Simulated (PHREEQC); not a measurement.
PHREEQC input (ion-association model, phreeqc.dat):

```
SOLUTION 1
  temp 25
  units mol/kgw
  pH 7 charge
  C(4) 0.019
  K 0.038
  Si 1.2e-06
END
```

Output:

```
Initial solution 1.

-----------------------------Solution composition------------------------------

	Elements           Molality       Moles

	C(4)              1.900e-02   1.900e-02
	K                 3.800e-02   3.800e-02
	Si                1.200e-06   1.200e-06

----------------------------Description of solution----------------------------

                                       pH  =  11.108      Charge balance
                                       pe  =   4.000
    Specific Conductance (µS/cm,  25°C)  = 4626
                        Density (g/cm³)  =   0.99939
                               Volume (L)  =   1.00327
                        Activity of water  =   0.999
                 Ionic strength (mol/kgw)  =   5.539e-02
                       Mass of water (kg)  =   1.000e+00
                 Total alkalinity (eq/kg)  =   3.800e-02
                       Total CO2 (mol/kg)  =   1.900e-02
                       Temperature (°C)  =  25.00
                  Electrical balance (eq)  =  -4.165e-11
 Percent error, 100*(Cat-|An|)/(Cat+|An|)  =  -0.00
                               Iterations  =   8
                                  Total H  = 1.110157e+02
                                  Total O  = 5.556483e+01

----------------------------Distribution of species----------------------------

                                               Log       Log       Log    mole V
   Species          Molality    Activity  Molality  Activity     Gamma  cm³/mol

   OH-             1.611e-03   1.296e-03    -2.793    -2.887    -0.094     -3.86
   H+              9.184e-12   7.803e-12   -11.037   -11.108    -0.071      0.00
   H2O             5.551e+01   9.990e-01     1.744    -0.000     0.000     18.07
C(4)          1.900e-02
   CO3-2           1.739e-02   7.971e-03    -1.760    -2.098    -0.339     -4.48
   HCO3-           1.612e-03   1.326e-03    -2.793    -2.877    -0.085     25.00
   CO2             2.300e-08   2.329e-08    -7.638    -7.633     0.006     34.43
   (CO2)2          9.832e-18   9.958e-18   -17.007   -17.002     0.006     68.87
H(0)          8.512e-34
   H2              4.256e-34   4.310e-34   -33.371   -33.365     0.006     28.61
K             3.800e-02
   K+              3.800e-02   3.063e-02    -1.420    -1.514    -0.094      9.18
O(0)          4.422e-26
   O2              2.211e-26   2.239e-26   -25.655   -25.650     0.006     30.40
Si            1.200e-06
   H3SiO4-         1.135e-06   9.186e-07    -5.945    -6.037    -0.092     28.17
   H4SiO4          4.800e-08   4.861e-08    -7.319    -7.313     0.006     52.08
   H2SiO4-2        1.747e-08   8.008e-09    -7.758    -8.096    -0.339     (0)

------------------------------Saturation indices-------------------------------

  Phase               SI** log IAP   log K(298 K,   1 atm)

  Chalcedony       -3.76     -7.31   -3.55  SiO2
  CO2(g)           -6.16     -7.63   -1.47  CO2
  H2(g)           -30.26    -33.37   -3.10  H2
  H2O(g)           -1.50     -0.00    1.50  H2O
  O2(g)           -22.76    -25.65   -2.89  O2
  Quartz           -3.33     -7.31   -3.98  SiO2
  SiO2(a)          -4.60     -7.31   -2.71  SiO2

**For a gas, SI = log10(fugacity). Fugacity = pressure * phi / 1 atm.
  For ideal gases, phi = 1.
```

No solid was allowed to form. Rows of some solids may be left out of the saturation table. The pe isn't typed and stays at its default of 4, so the indices of metals, sulfur and redox gases mean little.
